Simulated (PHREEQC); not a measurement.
Model water analysis in mg/kgw, 33 °C, pH 8.33, pe 9.3:

```
constituent         mg/kgw
------------------  ------
Na                    77.6
K                    0.222
Ca                    47.6
Mg                    10.4
Cl                    35.7
S(6) as SO4           91.8
Alkalinity as HCO3     223
Li                  0.0382
B                     1.78
Cd                    4.97
Ba                    1.01
```

Valence states are taken as typed.

The numbers come from PHREEQC with the ion-association model, wateq4f.dat.

- ionic strength: 0.00850 mol/kgw
- charge-balance error: 1.2 %

| species | molality | activity | log γ |
|---|---|---|---|
| Na+ | 0.00336 | 0.00305 | -0.042 |
| HCO3- | 0.00335 | 0.00304 | -0.041 |
| Ca+2 | 0.00102 | 0.000700 | -0.164 |
| Cl- | 0.00100 | 0.000910 | -0.043 |
| SO4-2 | 0.000817 | 0.000557 | -0.166 |
| Mg+2 | 0.000367 | 0.000253 | -0.162 |
| H3BO3 | 0.000142 | 0.000143 | 0.001 |
| CaSO4 | 8.36e-5 | 8.37e-5 | 0.001 |
| CO3-2 | 5.15e-5 | 3.53e-5 | -0.164 |
| CaCO3 | 4.95e-5 | 4.96e-5 | 0.001 |
| MgSO4 | 4.03e-5 | 4.04e-5 | 0.001 |
| Cd+2 | 3.39e-5 | 2.29e-5 | -0.169 |
| CaHCO3+ | 3.31e-5 | 3.01e-5 | -0.040 |
| CO2 | 2.95e-5 | 2.95e-5 | 0.001 |

No solid was allowed to form. Saturation is exceeded, for instance for Otavite, Barite; the values hold only as long as no solid forms.
